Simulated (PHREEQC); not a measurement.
PHREEQC input (ion-association model, phreeqc.dat):

```
SOLUTION 1
  temp 25
  units mol/kgw
  pH 7 charge
  P 0.106
  K 0.122
END
```

Output (species under 1e-08 mol/kgw left out):

```
Initial solution 1.

-----------------------------Solution composition------------------------------

	Elements           Molality       Moles

	K                 1.220e-01   1.220e-01
	P                 1.060e-01   1.060e-01

----------------------------Description of solution----------------------------

                                       pH  =   6.070      Charge balance
                                       pe  =   4.000
    Specific Conductance (µS/cm,  25°C)  = 10601
                        Density (g/cm³)  =   1.00770
                               Volume (L)  =   1.00728
                        Activity of water  =   0.996
                 Ionic strength (mol/kgw)  =   1.357e-01
                       Mass of water (kg)  =   1.000e+00
                 Total alkalinity (eq/kg)  =   1.600e-02
                       Temperature (°C)  =  25.00
                  Electrical balance (eq)  =  -4.334e-11
 Percent error, 100*(Cat-|An|)/(Cat+|An|)  =  -0.00
                               Iterations  =   7
                                  Total H  = 1.112084e+02
                                  Total O  = 5.593022e+01

----------------------------Distribution of species----------------------------

                                               Log       Log       Log    mole V
   Species          Molality    Activity  Molality  Activity     Gamma  cm³/mol

   H+              1.046e-06   8.505e-07    -5.980    -6.070    -0.090      0.00
   OH-             1.606e-08   1.185e-08    -7.794    -7.926    -0.132     -3.64
   H2O             5.551e+01   9.961e-01     1.744    -0.002     0.000     18.07
K             1.220e-01
   K+              1.209e-01   8.960e-02    -0.918    -1.048    -0.130      9.28
   KHPO4-          1.148e-03   8.834e-04    -2.940    -3.054    -0.114     38.58
P             1.060e-01
   H2PO4-          8.998e-02   6.927e-02    -1.046    -1.159    -0.114     33.68
   HPO4-2          1.486e-02   5.056e-03    -1.828    -2.296    -0.468      7.98
   KHPO4-          1.148e-03   8.834e-04    -2.940    -3.054    -0.114     38.58
   H3PO4           8.407e-06   8.674e-06    -5.075    -5.062     0.014     47.41
   PO4-3           3.695e-08   2.680e-09    -7.432    -8.572    -1.139    -20.51

------------------------------Saturation indices-------------------------------

  Phase               SI** log IAP   log K(298 K,   1 atm)

  H2(g)           -20.19    -23.29   -3.10  H2
  H2O(g)           -1.50     -0.00    1.50  H2O
  O2(g)           -42.91    -45.80   -2.89  O2

**For a gas, SI = log10(fugacity). Fugacity = pressure * phi / 1 atm.
  For ideal gases, phi = 1.
```

No solid was allowed to form. Species that the database lacks are ignored. Rows of some solids may be left out of the saturation table. The pe isn't typed and stays at its default of 4, so the indices of metals, sulfur and redox gases mean little.
